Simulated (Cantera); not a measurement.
A perfectly stirred reactor is fed with CH4 : CO2 : H2 = 1 : 2.5 : 0.052 (molar parts), at 9.00 bar; it is held at 1300 K, and followed from long to short residence time.

Computed with Cantera and GRI-Mech 3.0 (53 species, 325 reactions).

x: mole fraction; the columns are a selection and need not sum to one.

```tsv
τ (s)	x CH4	x CO2	x H2	x CH2CO	x CH2O	x C2H6	x H2O2
8.6	0.214	0.611	0.0251	2.72e-6	3.50e-7	0.000282	<1e-12
1.3	0.269	0.690	0.0197	1.26e-7	1.45e-7	0.000266	<1e-12
0.20	0.280	0.702	0.0154	7.18e-9	1.21e-7	___	<1e-12
0.030	0.281	0.704	0.0147	2.80e-10	6.76e-8	___	<1e-12
0.0045	0.281	0.704	0.0146	6.24e-12	1.58e-8	___	<1e-12
0.00069	0.282	0.704	0.0146	<1e-12	1.86e-9	___	<1e-12
0.00010	0.282	0.704	0.0146	<1e-12	3.97e-11	___	<1e-12
```

Q: Fill in the missing entries.

A: 
- 0.20, x C2H6: 0.000229
- 0.030, x C2H6: 9.46e-5
- 0.0045, x C2H6: 1.71e-5
- 0.00069, x C2H6: 1.89e-6
- 0.00010, x C2H6: 3.98e-8
